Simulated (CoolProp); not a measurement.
The fluid at 298.15 K and 0.472 MPa (gas) is heated at constant pressure to 470.9 K. The same conditions are run with several fluids, on thermodynamics alone (safety and materials aside).

Model: reference Helmholtz-energy equation of state of each fluid (propylene: Lemmon 2013; carbonyl sulfide: Lemmon 2006; R143a: Lemmon and Jacobsen 2000; CHF3 (R23): Penoncello 2003), in CoolProp.

**Question.** Rank propylene, carbonyl sulfide, R143a, CHF3 (R23) by heat (kJ/kg), highest first.

**Answer.** propylene (328), R143a (194), CHF3 (R23) (149), carbonyl sulfide (134)

```
fluid             final density (kg/m³)
----------------  ---------------------
propylene                          5.15
carbonyl sulfide                   7.33
R143a                              10.3
CHF3 (R23)                         8.49
```
